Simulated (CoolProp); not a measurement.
CHF3 (R23) at 298.15 K and 6.72 MPa is throttled through a valve to 4.04 MPa with no heat exchange. Each further row changes one setting.

Computed with CoolProp (reference Helmholtz-energy equation of state, Penoncello 2003).

```csv
case,temperature change (K),final phase,final density (kg/m³)
as stated,-6.2,"two-phase, vapour fraction 0.029",783
outlet pressure 1.21 MPa,-49.5,"two-phase, vapour fraction 0.448",110
outlet pressure 5.25 MPa,-2.6,liquid,856
```
